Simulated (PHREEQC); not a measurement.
PHREEQC input (ion-association model, phreeqc.dat):

```
SOLUTION 1
  temp 25
  units mol/kgw
  pH 7 charge
  Na 0.17
  Cl 0.000189
  Zn 7.6e-05
END
```

Output:

```
Initial solution 1.

-----------------------------Solution composition------------------------------

	Elements           Molality       Moles

	Cl                1.890e-04   1.890e-04
	Na                1.700e-01   1.700e-01
	Zn                7.600e-05   7.600e-05

----------------------------Description of solution----------------------------

                                       pH  =  13.084      Charge balance
                                       pe  =   4.000
    Specific Conductance (µS/cm,  25°C)  = 33665
                        Density (g/cm³)  =   1.00460
                               Volume (L)  =   1.00220
                        Activity of water  =   0.994
                 Ionic strength (mol/kgw)  =   1.701e-01
                       Mass of water (kg)  =   1.000e+00
                 Total alkalinity (eq/kg)  =   1.700e-01
                       Temperature (°C)  =  25.00
                  Electrical balance (eq)  =  -6.915e-14
 Percent error, 100*(Cat-|An|)/(Cat+|An|)  =  -0.00
                               Iterations  =  14
                                  Total H  = 1.111824e+02
                                  Total O  = 5.567618e+01

----------------------------Distribution of species----------------------------

                                               Log       Log       Log    mole V
   Species          Molality    Activity  Molality  Activity     Gamma  cm³/mol

   OH-             1.697e-01   1.222e-01    -0.770    -0.913    -0.143     -3.56
   H+              1.025e-13   8.238e-14   -12.989   -13.084    -0.095      0.00
   H2O             5.551e+01   9.942e-01     1.744    -0.003     0.000     18.07
Cl            1.890e-04
   Cl-             1.890e-04   1.375e-04    -3.724    -3.862    -0.138     18.43
   ZnOHCl          7.877e-15   8.191e-15   -14.104   -14.087     0.017     (0)
   ZnCl+           7.552e-20   5.517e-20   -19.122   -19.258    -0.136    -14.28
   ZnCl2           7.639e-24   7.944e-24   -23.117   -23.100     0.017    102.03
   ZnCl3-          1.678e-27   1.226e-27   -26.775   -26.912    -0.136     16.03
   ZnCl4-2         2.681e-31   8.448e-32   -30.572   -31.073    -0.502    147.15
H(0)          9.239e-38
   H2              4.619e-38   4.804e-38   -37.335   -37.318     0.017     28.61
Na            1.700e-01
   Na+             1.700e-01   1.285e-01    -0.770    -0.891    -0.122     -0.97
   NaOH            1.510e-12   1.570e-12   -11.821   -11.804     0.017     (0)
O(0)          3.434e-18
   O2              1.717e-18   1.786e-18   -17.765   -17.748     0.017     30.40
Zn            7.600e-05
   Zn(OH)4-2       6.189e-05   1.996e-05    -4.208    -4.700    -0.492     (0)
   Zn(OH)3-        1.384e-05   1.043e-05    -4.859    -4.982    -0.123     (0)
   Zn(OH)2         2.628e-07   2.733e-07    -6.580    -6.563     0.017     (0)
   ZnOH+           2.618e-12   1.972e-12   -11.582   -11.705    -0.123     (0)
   ZnOHCl          7.877e-15   8.191e-15   -14.104   -14.087     0.017     (0)
   Zn+2            4.730e-16   1.490e-16   -15.325   -15.827    -0.502    -24.53
   ZnCl+           7.552e-20   5.517e-20   -19.122   -19.258    -0.136    -14.28
   ZnCl2           7.639e-24   7.944e-24   -23.117   -23.100     0.017    102.03
   ZnCl3-          1.678e-27   1.226e-27   -26.775   -26.912    -0.136     16.03
   ZnCl4-2         2.681e-31   8.448e-32   -30.572   -31.073    -0.502    147.15

------------------------------Saturation indices-------------------------------

  Phase               SI** log IAP   log K(298 K,   1 atm)

  H2(g)           -34.22    -37.32   -3.10  H2
  H2O(g)           -1.51     -0.00    1.50  H2O
  Halite           -6.32     -4.75    1.57  NaCl
  O2(g)           -14.86    -17.75   -2.89  O2
  Zn(OH)2(e)       -1.16     10.34   11.50  Zn(OH)2

**For a gas, SI = log10(fugacity). Fugacity = pressure * phi / 1 atm.
  For ideal gases, phi = 1.
```

Precipitation was switched off in this run. Complexes and solids missing from the database can't appear. Rows of some solids may be left out of the saturation table. The pe isn't typed and stays at its default of 4, so the indices of metals, sulfur and redox gases mean little.
